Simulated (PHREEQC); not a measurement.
Consider water at 25 °C with 0.016 mol/kgw NH3, 0.00053 mol/kgw MnSO4 and 1.5 mol/kgw LiI. Closed to the air; pH follows from the charge balance.

All values are PHREEQC results (ion-association model, wateq4f.dat), not measurements.

Q: The ionic strength comes out as 1.50 mol/kgw. What activity coefficients do LiSO4-, I-, Li+, Mn+2, SO4-2 get?

A: LiSO4- 0.62, I- 0.89, Li+ 0.66, Mn+2 0.19, SO4-2 0.13.

No solid was allowed to form. The solution is supersaturated, for example in Pyrochroite, so a real one may precipitate; this is no full list. Ionic strength above about 0.7 mol/kgw puts this run outside the model's range.
